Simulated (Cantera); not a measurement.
Source: NASA polynomial tables (part measured, part estimated), evaluated in Cantera. Values are per mole of reaction as written; species without (g) are pure solids or liquids, kept so even where they would boil at 1 bar. NbO: taken at fixed stoichiometry.

Question: Between 723 and 898 K, where is each reaction favourable under standard conditions?
- 3 NbO → 3 Nb + O₃(g)

Answer: 
- 3 NbO → 3 Nb + O₃(g): ΔG° is 1251 kJ at 723 K and 1217 kJ at 898 K; it stays positive (K < 1). ΔH° is 1393 kJ and ΔS° 197 J/K at 898 K.
